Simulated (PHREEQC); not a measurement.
Model water analysis in mmol/kgw, 20 °C, pH 6.69, pe 8.6:

```json
[
 {"constituent": "Na", "mmol/kgw": "1.84"},
 {"constituent": "K", "mmol/kgw": "0.00266"},
 {"constituent": "Ca", "mmol/kgw": "0.157"},
 {"constituent": "Mg", "mmol/kgw": "0.1"},
 {"constituent": "Cl", "mmol/kgw": "0.77"},
 {"constituent": "S(6)", "mmol/kgw": "0.533"},
 {"constituent": "Alkalinity (meq/kgw)", "mmol/kgw": "0.497"},
 {"constituent": "O(0) (counted as O atoms)", "mmol/kgw": "0.0111"},
 {"constituent": "Ba", "mmol/kgw": "0.0011"},
 {"constituent": "Zn", "mmol/kgw": "0.0161"}
]
```

Valence states are taken as typed.

Model: ion-association model, phreeqc.dat, run in PHREEQC.

This is a speciation only: nothing precipitates in the calculation.

Question: Order these Ca species by the share of Ca that they hold, largest first: CaHCO3+, Ca+2, CaSO4.

Answer: Ca+2 (94 %), CaSO4 (5.2 %), CaHCO3+ (0.43 %)

The pH is 6.69 and the ionic strength 0.00310 mol/kgw. The solution is supersaturated, for example in Barite, so a real one may precipitate; this is no full list. Species that the database lacks are ignored.
